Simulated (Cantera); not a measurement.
# Reactions in the system N-O-Ti

Source: NASA polynomial tables (part measured, part estimated), evaluated in Cantera. Values are per mole of reaction as written; species without (g) are pure solids or liquids, kept so even where they would boil at 1 bar. TiO: taken at fixed stoichiometry.

5 TiO = 2 Ti + Ti₃O₅

```
T (K)  ΔH° (kJ)  ΔS° (J/K)  ΔG° (kJ)  log10 K         condensed phases
-----  --------  ---------  --------  -------  -----------------------
300       254.2       16.9     249.1   -43.37  TiO(s), Ti(α), Ti₃O₅(s)
498       268.9       50.3     243.9   -25.58  TiO(s), Ti(α), Ti₃O₅(s)
698       267.3       47.7     234.0   -17.51  TiO(s), Ti(α), Ti₃O₅(s)
898       264.1       43.7     224.9   -13.08  TiO(s), Ti(α), Ti₃O₅(s)
1098      260.3       39.9     216.6   -10.30  TiO(s), Ti(α), Ti₃O₅(s)
1298      241.1       25.1     208.6    -8.39  TiO(s), Ti(β), Ti₃O₅(s)
1498      233.1       19.3     204.1    -7.12  TiO(s), Ti(β), Ti₃O₅(s)
1698      224.7       14.1     200.8    -6.18  TiO(s), Ti(β), Ti₃O₅(s)
1898      216.1        9.3     198.5    -5.46  TiO(s), Ti(β), Ti₃O₅(s)
2098      205.0        3.2     198.3    -4.94  TiO(l), Ti(l), Ti₃O₅(l)
2298      210.3        5.6     197.5    -4.49  TiO(l), Ti(l), Ti₃O₅(l)
```

2 Ti + 2 NO₂(g) = N₂O(g) + Ti₂O₃

```
T (K)  ΔH° (kJ)  ΔS° (J/K)  ΔG° (kJ)  log10 K  condensed phases
-----  --------  ---------  --------  -------  ----------------
300     -1507.6     -244.2   -1434.3   249.74   Ti(α), Ti₂O₃(s)
498     -1501.3     -229.3   -1387.1   145.49   Ti(α), Ti₂O₃(s)
698     -1494.3     -217.5   -1342.5   100.46   Ti(α), Ti₂O₃(s)
898     -1487.5     -208.9   -1299.9    75.61   Ti(α), Ti₂O₃(s)
1098    -1481.8     -203.1   -1258.8    59.88   Ti(α), Ti₂O₃(s)
1298    -1483.2     -204.6   -1217.7    49.00   Ti(β), Ti₂O₃(s)
1498    -1476.3     -199.7   -1177.2    41.05   Ti(β), Ti₂O₃(s)
1698    -1470.6     -196.1   -1137.7    35.00   Ti(β), Ti₂O₃(s)
1898    -1466.2     -193.6   -1098.8    30.24   Ti(β), Ti₂O₃(s)
2098    -1493.8     -207.8   -1057.8    26.34   Ti(l), Ti₂O₃(s)
2298    -1387.8     -157.7   -1025.4    23.31   Ti(l), Ti₂O₃(l)
```

3 Ti + 2 O₃(g) = 3 TiO₂

```tsv
T (K)	ΔH° (kJ)	ΔS° (J/K)	ΔG° (kJ)	log10 K	condensed phases
300	-3117.9	-419.2	-2992.1	520.96	Ti(α), TiO₂(rutile)
498	-3113.9	-409.4	-2910.1	305.23	Ti(α), TiO₂(rutile)
698	-3109.2	-401.3	-2829.1	211.71	Ti(α), TiO₂(rutile)
898	-3105.0	-396.1	-2749.4	159.92	Ti(α), TiO₂(rutile)
1098	-3102.5	-393.5	-2670.5	127.04	Ti(α), TiO₂(rutile)
1298	-3110.3	-400.4	-2590.5	104.25	Ti(β), TiO₂(rutile)
1498	-3105.9	-397.3	-2510.8	87.55	Ti(β), TiO₂(rutile)
1698	-3104.1	-396.1	-2431.5	74.80	Ti(β), TiO₂(rutile)
1898	-3105.5	-396.9	-2352.2	64.73	Ti(β), TiO₂(rutile)
2098	-3156.6	-423.0	-2269.1	56.49	Ti(l), TiO₂(rutile)
2298	-2954.9	-328.4	-2200.3	50.01	Ti(l), TiO₂(l)
```
